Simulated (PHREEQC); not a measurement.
Model water analysis in mg/kgw, 9.9 °C, pH 2.97, pe 12.2:

```json
[
 {"constituent": "Na", "mg/kgw": "1470"},
 {"constituent": "K", "mg/kgw": "3.11"},
 {"constituent": "Ca", "mg/kgw": "103"},
 {"constituent": "Mg", "mg/kgw": "239"},
 {"constituent": "Cl", "mg/kgw": "288"},
 {"constituent": "S(6) as SO4", "mg/kgw": "3790"},
 {"constituent": "O(0) (dissolved oxygen)", "mg/kgw": "8.32"},
 {"constituent": "Br", "mg/kgw": "158"},
 {"constituent": "Fe(3)", "mg/kgw": "1.58"},
 {"constituent": "Cd", "mg/kgw": "1.81"}
]
```

Valence states are taken as typed.

The numbers come from PHREEQC with the ion-association model, wateq4f.dat.

Question: Give the saturation index SI = log(IAP/K) of Gypsum (CaSO4:2H2O), Mirabilite (Na2SO4:10H2O), before anything precipitates. Which could form?

Answer: Gypsum -0.61; Mirabilite -2.76. All of them are undersaturated. (pH 2.97.)

At this temperature some constants are extrapolated from 25 °C, and those without enthalpy data are left unchanged.
